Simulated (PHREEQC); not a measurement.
4.3 g of hydrous ferric oxide (600 m²/g; 0.2 weak and 0.005 strong sites per Fe, Dzombak-Morel constants, diffuse double layer) in 1 kg of water with 0.01 mol/kgw of an inert sodium salt and 0.00095 mol CdCl2, at 25 °C; the pH is set by adding NaOH or the inert anion's acid. O2 is buffered at 0.21 atm. CO2 from the air is kept out. Precipitation was switched off in this run.

The series has 13 steps of pH, from 3 to 9.

Equilibrium calculation in PHREEQC: ion-association model, wateq4f.dat.

**Question.** Near which pH is half of the Cd sorbed, and on which side is more sorbed?

**Answer.** Near pH 6.5, with more sorbed at higher pH.

The oxide is taken as insoluble; below pH 4 it would dissolve.
